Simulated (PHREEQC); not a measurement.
Part of a PHREEQC output (ion-association model, phreeqc.dat) (species under 1e-09 mol/kgw left out):

```
Initial solution 1.

-----------------------------Solution composition------------------------------

	Elements           Molality       Moles

	Fe(3)             9.400e-03   9.400e-03
	S(6)              2.476e-01   2.476e-01
	Zn                2.300e-01   2.300e-01

----------------------------Description of solution----------------------------

                                       pH  =   2.662      Charge balance
                                       pe  =   4.000
    Specific Conductance (µS/cm,  25°C)  = 13081
                        Density (g/cm³)  =   1.03607
                               Volume (L)  =   1.00317
                        Activity of water  =   0.995
                 Ionic strength (mol/kgw)  =   4.555e-01
                       Mass of water (kg)  =   1.000e+00
                 Total alkalinity (eq/kg)  =  -2.580e-02
                       Temperature (°C)  =  25.00
                  Electrical balance (eq)  =   8.945e-14
 Percent error, 100*(Cat-|An|)/(Cat+|An|)  =   0.00
                               Iterations  =  13
                                  Total H  = 1.110203e+02
                                  Total O  = 5.649705e+01

----------------------------Distribution of species----------------------------

                                               Log       Log       Log    mole V
   Species          Molality    Activity  Molality  Activity     Gamma  cm³/mol

   H+              2.838e-03   2.178e-03    -2.547    -2.662    -0.115      0.00
   H2O             5.551e+01   9.946e-01     1.744    -0.002     0.000     18.07
Fe(3)         9.400e-03
   FeSO4+          6.524e-03   4.480e-03    -2.185    -2.349    -0.163     (0)
   Fe(SO4)2-       2.085e-03   1.525e-03    -2.681    -2.817    -0.136     (0)
   FeOH+2          3.482e-04   7.741e-05    -3.458    -4.111    -0.653     (0)
   Fe+3            2.841e-04   2.626e-05    -3.546    -4.581    -1.034     (0)
   FeHSO4+2        9.128e-05   2.613e-05    -4.040    -4.583    -0.543     (0)
   Fe2(OH)2+4      2.403e-05   1.613e-07    -4.619    -6.792    -2.173     (0)
   Fe(OH)2+        1.679e-05   1.171e-05    -4.775    -4.932    -0.157     (0)
   Fe3(OH)4+5      9.807e-07   3.945e-10    -6.008    -9.404    -3.396     (0)
S(6)          2.476e-01
   ZnSO4           8.041e-02   8.930e-02    -1.095    -1.049     0.046     21.71
   SO4-2           7.298e-02   1.556e-02    -1.137    -1.808    -0.671     16.94
   Zn(SO4)2-2      3.946e-02   1.129e-02    -1.404    -1.947    -0.543     -7.32
   FeSO4+          6.524e-03   4.480e-03    -2.185    -2.349    -0.163     (0)
   HSO4-           4.505e-03   3.295e-03    -2.346    -2.482    -0.136     40.84
   Fe(SO4)2-       2.085e-03   1.525e-03    -2.681    -2.817    -0.136     (0)
   FeHSO4+2        9.128e-05   2.613e-05    -4.040    -4.583    -0.543     (0)
Zn            2.300e-01
   Zn+2            1.101e-01   2.448e-02    -0.958    -1.611    -0.653    -24.23
   ZnSO4           8.041e-02   8.930e-02    -1.095    -1.049     0.046     21.71
   Zn(SO4)2-2      3.946e-02   1.129e-02    -1.404    -1.947    -0.543     -7.32
   ZnOH+           1.676e-08   1.226e-08    -7.776    -7.912    -0.136     (0)

------------------------------Saturation indices-------------------------------

  Phase               SI** log IAP   log K(298 K,   1 atm)

  Fe(OH)3(a)       -1.49      3.40    4.89  Fe(OH)3
  Goethite          4.40      3.40   -1.00  FeOOH
  H2(g)           -13.37    -16.47   -3.10  H2
  H2O(g)           -1.51     -0.00    1.50  H2O
  Hematite         10.81      6.80   -4.01  Fe2O3
  O2(g)           -56.54    -59.44   -2.89  O2
  Zn(OH)2(e)       -7.79      3.71   11.50  Zn(OH)2

**For a gas, SI = log10(fugacity). Fugacity = pressure * phi / 1 atm.
  For ideal gases, phi = 1.
```

### Question
What share of the S does its main species hold, and what mean charge does dissolved S carry?

### Answer
ZnSO4 holds 32 % of the S; over all its species the charge per S is -0.91.

No solid was allowed to form. Saturation is exceeded, for instance for Hematite (slow to form), Goethite (slow to form); the values hold only as long as no solid forms. Species that the database lacks are ignored. Rows of some solids may be left out of the saturation table. The pe isn't typed and stays at its default of 4, so the indices of metals, sulfur and redox gases mean little. The printed conductance leaves out ions that have no diffusion coefficient in the database.
